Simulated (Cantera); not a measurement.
Equilibrium for carbothermic reduction: TiO₂ + C + N₂

Charge: 1 mol TiO₂, 3.4 mol C, 1.1 mol N₂, at 13.3 mbar.

Equilibrium computed with Cantera from the NASA thermochemical tables; the gas is ideal and each condensed phase is pure. Candidate condensed phases: C, Ti, TiC, TiN, TiO, TiO₂, Ti₂O₃, Ti₃O₅, Ti₄O₇; 27 gas species. Mutual solubility and eutectic melting of coexisting phases are not modelled. TiN, TiC: taken at fixed stoichiometry. Condensed phases not in the tables: Magnéli phases beyond Ti₄O₇, solid solutions among these carbides, nitrides and lower oxides. Kinetics and transport are ignored.

| T (°C) | x N₂ | x CO | x CO₂ | x C₂N₂ | n C(graphite) | n TiN(s) | n TiO₂(rutile) | n Ti₄O₇(s) | n Ti₃O₅(s) | n TiC(s) |
|---|---|---|---|---|---|---|---|---|---|---|
| 702 | 0.989 | 0.0109 | 1.52e-6 | <1e-12 | 3.39 | 0.00605 | 0.994 | 0 | 0 | 0 |
| 752 | 0.966 | 0.0341 | 5.32e-6 | <1e-12 | 3.36 | 0.0192 | 0.981 | 0 | 0 | 0 |
| 802 | 0.866 | 0.134 | 3.23e-5 | <1e-12 | 3.23 | 0 | 0.322 | 0.170 | 0 | 0 |
| 852 | 0.791 | 0.209 | 3.42e-5 | <1e-12 | 3.11 | 0.0220 | 0 | 0.245 | 0 | 0 |
| 902 | 0.572 | 0.428 | 6.61e-5 | 1.93e-12 | 2.68 | 0.270 | 0 | 0.183 | 0 | 0 |
| 952 | 0.279 | 0.721 | 9.28e-5 | 3.47e-12 | 1.65 | 0.849 | 0 | 0 | 0.0504 | 0 |
| 1002 | 0.231 | 0.769 | 5.53e-5 | 9.59e-12 | 1.40 | 1.00 | 0 | 0 | 0 | 0 |
| 1052 | 0.231 | 0.769 | 3.05e-5 | 2.92e-11 | 1.40 | 1.00 | 0 | 0 | 0 | 0 |
| 1102 | 0.231 | 0.769 | 1.76e-5 | 8.19e-11 | 1.40 | 1.00 | 0 | 0 | 0 | 0 |
| 1152 | 0.231 | 0.769 | 1.05e-5 | 2.14e-10 | 1.40 | 1.00 | 0 | 0 | 0 | 0 |
| 1202 | 0.355 | 0.645 | 4.61e-6 | 8.04e-10 | 0.400 | 0 | 0 | 0 | 0 | 1.00 |
| 1252 | 0.355 | 0.645 | 2.96e-6 | 1.85e-9 | 0.400 | 0 | 0 | 0 | 0 | 1.00 |
| 1302 | 0.355 | 0.645 | 1.96e-6 | 4.06e-9 | 0.400 | 0 | 0 | 0 | 0 | 1.00 |
| 1352 | 0.355 | 0.645 | 1.34e-6 | 8.45e-9 | 0.400 | 0 | 0 | 0 | 0 | 1.00 |
x: gas mole fraction; n: condensed amount in mol.

From 702 °C to 752 °C the condensed part is C(graphite) + TiN(s) + TiO₂(rutile). At 802 °C the condensed part is C(graphite) + TiO₂(rutile) + Ti₄O₇(s). From 852 °C to 902 °C the condensed part is C(graphite) + TiN(s) + Ti₄O₇(s). At 952 °C the condensed part is C(graphite) + TiN(s) + Ti₃O₅(s). From 1002 °C to 1152 °C the condensed part is C(graphite) + TiN(s). From 1202 °C to 1352 °C the condensed part is C(graphite) + TiC(s).
